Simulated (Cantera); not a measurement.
What does this Cantera script print?

```python
import numpy as np
import cantera as ct

gas = ct.Solution("gri30.yaml")
gas.TPX = 400, 1000000, {'C2H6': 1, 'O2': 2.3, 'N2': 9.04}
flame = ct.FreeFlame(gas, width=0.008)
flame.set_refine_criteria(ratio=3, slope=0.08, curve=0.16)
flame.transport_model = "mixture-averaged"
flame.solve(loglevel=0, auto=True)
z, T = flame.grid, flame.T
thick = (T[-1] - T[0]) / np.gradient(T, z).max()
show = ['C2H6', 'O2', 'H2O', 'CH2', 'CH3', 'CH4']
print(f"laminar burning velocity  {flame.velocity[0] * 100:.3f} cm/s")
print(f"burnt temperature         {T[-1]:.1f} K")
print(f"thermal thickness         {thick * 1e3:.4f} mm")
print(f"grid points               {len(z)}")
z0 = z[flame.heat_release_rate.argmax()]
print(f"{'z/mm':>9s}{'T/K':>9s}{'u/(m/s)':>9s}" + "".join(f"{s:>11s}" for s in show))
rows = []
for k in (-3, -2, -1.5, -1, -0.5, -0.25, 0, 0.25, 0.5, 1, 2, 4, 8):
    zz = z0 + k * thick
    rows.append([k * thick, np.interp(zz, z, T), np.interp(zz, z, flame.velocity),
                 *(np.interp(zz, z, flame.X[gas.species_index(s)]) for s in show)])
    print(f"{rows[-1][0] * 1e3:9.3f}{rows[-1][1]:9.1f}{rows[-1][2]:9.3f}" + "".join(f"{x:11.3e}" for x in rows[-1][3:]))
```

Output:

```
laminar burning velocity  15.392 cm/s
burnt temperature         1981.3 K
thermal thickness         0.1138 mm
grid points               128
     z/mm      T/K  u/(m/s)       C2H6         O2        H2O        CH2        CH3        CH4
   -0.341    400.4    0.155  8.080e-02  1.858e-01  7.167e-05  2.822e-28  7.100e-15  2.430e-06
   -0.228    404.7    0.157  8.035e-02  1.844e-01  7.950e-04  1.970e-24  1.851e-14  2.939e-05
   -0.171    424.6    0.166  7.953e-02  1.817e-01  3.649e-03  1.537e-21  2.342e-13  1.447e-04
   -0.114    539.7    0.214  7.530e-02  1.692e-01  1.821e-02  8.943e-18  4.570e-11  8.089e-04
   -0.057    960.1    0.395  5.250e-02  1.222e-01  6.503e-02  5.912e-12  4.008e-07  3.410e-03
   -0.028   1321.8    0.557  2.478e-02  7.796e-02  1.027e-01  6.608e-08  1.151e-04  5.876e-03
    0.000   1674.2    0.721  2.654e-03  3.406e-02  1.366e-01  5.422e-06  7.839e-04  7.490e-03
    0.028   1856.0    0.805  1.324e-04  1.338e-02  1.515e-01  1.013e-05  7.190e-04  5.843e-03
    0.057   1929.2    0.837  3.608e-05  6.081e-03  1.561e-01  6.541e-06  5.416e-04  4.703e-03
    0.114   1976.4    0.857  1.029e-05  1.852e-03  1.571e-01  2.293e-06  3.104e-04  3.908e-03
    0.228   1993.9    0.865  3.057e-06  3.489e-04  1.553e-01  7.042e-07  1.687e-04  3.361e-03
    0.455   1995.8    0.866  1.469e-06  3.302e-05  1.522e-01  3.794e-07  1.156e-04  2.784e-03
    0.910   1992.6    0.866  8.152e-07  9.096e-07  1.492e-01  2.625e-07  8.457e-05  2.179e-03
```

Cantera simulation using GRI-Mech 3.0 (53 species, 325 reactions); the numbers are that mechanism's predictions, not measurements. Burning velocities carry a grid error of a few per cent, more on coarse grids.
